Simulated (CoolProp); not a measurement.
The fluid at 293.15 K and 0.035 MPa is compressed adiabatically to 0.193 MPa with isentropic efficiency 1. The same conditions are run with several fluids, on thermodynamics alone (safety and materials aside).

Values from CoolProp's reference Helmholtz-energy equation of state of each fluid (R1336mzz(Z): McLinden 2020; R1234ze(Z): Akasaka 2019; nitrous oxide: Lemmon 2006; sulfur hexafluoride: Guder 2009; R141b: Lemmon 2006).

Task: Rank R1336mzz(Z), R1234ze(Z), nitrous oxide, sulfur hexafluoride, R141b by work (kJ/kg), highest first.

Result: nitrous oxide (113), R1234ze(Z) (38.4), R141b (37.6), sulfur hexafluoride (30.4), R1336mzz(Z) (25.6)

```json
[
 {"fluid": "R1336mzz(Z)", "final temperature (K)": "327.2", "final density (kg/m³)": "12.6"},
 {"fluid": "R1234ze(Z)", "final temperature (K)": "341.4", "final density (kg/m³)": "8.13"},
 {"fluid": "nitrous oxide", "final temperature (K)": "415.7", "final density (kg/m³)": "2.47"},
 {"fluid": "sulfur hexafluoride", "final temperature (K)": "338.1", "final density (kg/m³)": "10.2"},
 {"fluid": "R141b", "final temperature (K)": "344.8", "final density (kg/m³)": "8.27"}
]
```
